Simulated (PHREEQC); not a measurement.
Part of a PHREEQC output (ion-association model, wateq4f.dat) (species under 1e-09 mol/kgw left out):

```
Initial solution 1.

-----------------------------Solution composition------------------------------

	Elements           Molality       Moles

	F                 4.000e-02   4.000e-02
	K                 2.000e-02   2.000e-02

----------------------------Description of solution----------------------------

                                       pH  =   3.352      Charge balance
                                       pe  =   4.000
                        Activity of water  =   0.999
                 Ionic strength (mol/kgw)  =   2.050e-02
                       Mass of water (kg)  =   1.000e+00
                 Total alkalinity (eq/kg)  =  -2.000e-02
                       Temperature (°C)  =  50.00
                  Electrical balance (eq)  =  -3.568e-16
 Percent error, 100*(Cat-|An|)/(Cat+|An|)  =  -0.00
                               Iterations  =   8
                                  Total H  = 1.110324e+02
                                  Total O  = 5.550622e+01

----------------------------Distribution of species----------------------------

                                               Log       Log       Log    mole V
   Species          Molality    Activity  Molality  Activity     Gamma  cm³/mol

   H+              5.031e-04   4.447e-04    -3.298    -3.352    -0.054      0.00
   H2O             5.551e+01   9.990e-01     1.744    -0.000     0.000     18.23
F             4.000e-02
   F-              1.906e-02   1.638e-02    -1.720    -1.786    -0.066     (0)
   HF              1.743e-02   1.751e-02    -1.759    -1.757     0.002     (0)
   HF2-            1.447e-03   1.244e-03    -2.839    -2.905    -0.066     (0)
   H2F2            3.097e-04   3.112e-04    -3.509    -3.507     0.002     (0)
K             2.000e-02
   K+              2.000e-02   1.721e-02    -1.699    -1.764    -0.065     (0)

------------------------------Saturation indices-------------------------------

  Phase               SI** log IAP   log K(323 K,   1 atm)

  H2(g)           -14.70    -17.95   -3.25  H2
  H2O(g)           -0.91     -0.00    0.91  H2O
  O2(g)           -46.00    -49.03   -3.03  O2

**For a gas, SI = log10(fugacity). Fugacity = pressure * phi / 1 atm.
  For ideal gases, phi = 1.
```

Task: What share of the F does its main species hold, and what mean charge does dissolved F carry?

Result: F- holds 48 % of the F; over all its species the charge per F is -0.51.

No solid was allowed to form. At this temperature some constants are extrapolated from 25 °C, and those without enthalpy data are left unchanged. Rows of some solids may be left out of the saturation table. The pe isn't typed and stays at its default of 4, so the indices of metals, sulfur and redox gases mean little. Solids whose constants lack an enthalpy keep their 25 °C log K in the table.
